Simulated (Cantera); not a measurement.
# Reactions in the system N-O-Ti

Cantera with NASA thermochemical tables; ideal gases at 1 bar, condensed phases pure. Values are per mole of reaction as written; species without (g) are pure solids or liquids, kept so even where they would boil at 1 bar. TiO: taken at fixed stoichiometry.

4 TiO₂ + 2 N(g) → N₂O(g) + Ti₄O₇

| T (K) | ΔH° (kJ) | ΔS° (J/K) | ΔG° (kJ) | log10 K |
|---|---|---|---|---|
| 375 | -490.3 | -92.1 | -455.8 | 63.48 |
| 400 | -490.6 | -92.8 | -453.5 | 59.21 |
| 425 | -490.8 | -93.4 | -451.1 | 55.45 |
| 450 | -491.0 | -93.9 | -448.8 | 52.09 |
| 475 | -491.2 | -94.3 | -446.4 | 49.09 |
| 500 | -491.4 | -94.6 | -444.1 | 46.39 |
| 525 | -491.5 | -94.8 | -441.7 | 43.95 |

O₃(g) + 4 TiO → Ti₄O₇

| T (K) | ΔH° (kJ) | ΔS° (J/K) | ΔG° (kJ) | log10 K |
|---|---|---|---|---|
| 375 | -1374.7 | -176.5 | -1308.5 | 182.26 |
| 400 | -1374.3 | -175.5 | -1304.1 | 170.30 |
| 425 | -1373.9 | -174.5 | -1299.8 | 159.74 |
| 450 | -1373.5 | -173.5 | -1295.4 | 150.36 |
| 475 | -1373.0 | -172.5 | -1291.1 | 141.97 |
| 500 | -1372.6 | -171.6 | -1286.8 | 134.43 |
| 525 | -1372.1 | -170.7 | -1282.5 | 127.60 |
